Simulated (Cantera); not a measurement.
A Cantera script and its output.

```python
import numpy as np
import cantera as ct

gas = ct.Solution("gri30.yaml")
gas.TPX = 1175, 450000, {'C2H4': 0.0038, 'O2': 0.0036, 'N2': 1}
reactor = ct.IdealGasConstPressureReactor(gas, energy="off", clone=False)
net = ct.ReactorNet([reactor])
net.rtol, net.atol = 1e-08, 1e-18
show = ['C2H4', 'O2', 'CH4', 'CH2O', 'CO', 'NO']
times = np.geomspace(0.0005, 40, 14)

steps = ct.SolutionArray(gas, extra=["t"])
rows = []
print(f"{'t/s':>10s}{'T/K':>9s}{'P/Pa':>11s}" + "".join(f"{s:>11s}" for s in show))
for t in times:
    while net.time < t:
        t_next = net.step()
        steps.append(gas.state, t=t_next)
    rows.append([np.interp(t, steps.t, y) for y in (steps.T, steps.P, *steps(*show).X.T)])
    print(f"{t:10.3e}{rows[-1][0]:9.1f}{rows[-1][1]:11.4g}" + "".join(f"{x:11.3e}" for x in rows[-1][2:]))
rate = np.gradient(steps.T, steps.t)
print("integrator steps:", len(steps.t))
if steps.T.max() > steps.T[0] + 200:
    print(f"time of steepest temperature rise: {steps.t[rate.argmax()]:.4e} s")
gas.TPX = 1175, 450000, {'C2H4': 0.0038, 'O2': 0.0036, 'N2': 1}
gas.equilibrate("TP")
print(f"equilibrium (TP): T = {gas.T:.1f} K  " + "  ".join(f"{s} {gas[s].X[0]:.3e}" for s in show))
```

Output:

```
       t/s      T/K       P/Pa       C2H4         O2        CH4       CH2O         CO         NO
 5.000e-04   1175.0    4.5e+05  3.772e-03  3.574e-03  1.165e-10  1.074e-09  2.597e-09  2.474e-19
 1.192e-03   1175.0    4.5e+05  3.621e-03  3.454e-03  1.255e-05  3.695e-05  7.270e-05  5.411e-11
 2.840e-03   1175.0    4.5e+05  2.276e-03  2.070e-03  2.170e-04  8.833e-05  1.633e-03  1.322e-09
 6.768e-03   1175.0    4.5e+05  1.667e-03  1.266e-03  3.285e-04  5.030e-05  2.728e-03  1.456e-09
 1.613e-02   1175.0    4.5e+05  1.252e-03  7.050e-04  4.201e-04  2.591e-05  3.508e-03  1.245e-09
 3.844e-02   1175.0    4.5e+05  9.458e-04  3.395e-04  4.957e-04  1.187e-05  4.014e-03  9.000e-10
 9.161e-02   1175.0    4.5e+05  7.280e-04  1.462e-04  5.514e-04  4.879e-06  4.282e-03  5.825e-10
 2.183e-01   1175.0    4.5e+05  5.708e-04  5.958e-05  5.890e-04  1.863e-06  4.404e-03  3.859e-10
 5.203e-01   1175.0    4.5e+05  4.528e-04  2.319e-05  6.116e-04  6.823e-07  4.455e-03  2.852e-10
 1.240e+00   1175.0    4.5e+05  3.632e-04  8.318e-06  6.236e-04  2.376e-07  4.473e-03  2.321e-10
 2.955e+00   1175.0    4.5e+05  2.961e-04  2.541e-06  6.295e-04  7.306e-08  4.477e-03  1.952e-10
 7.043e+00   1175.0    4.5e+05  2.467e-04  5.410e-07  6.330e-04  1.610e-08  4.473e-03  1.588e-10
 1.678e+01   1175.0    4.5e+05  2.138e-04  4.168e-08  6.367e-04  1.668e-09  4.463e-03  1.137e-10
 4.000e+01   1175.0    4.5e+05  2.016e-04  1.740e-10  6.434e-04  4.644e-10  4.440e-03  5.576e-11
integrator steps: 2187
equilibrium (TP): T = 1175.0 K  C2H4 3.008e-07  O2 1.283e-26  CH4 1.456e-04  CH2O 1.118e-10  CO 7.095e-03  NO 4.472e-17
```

Detailed kinetics in Cantera: GRI-Mech 3.0 (53 species, 325 reactions). GRI-Mech 3.0 was tuned for natural gas; its chemistry of ethylene as a main component is partial and can be far from experiment.
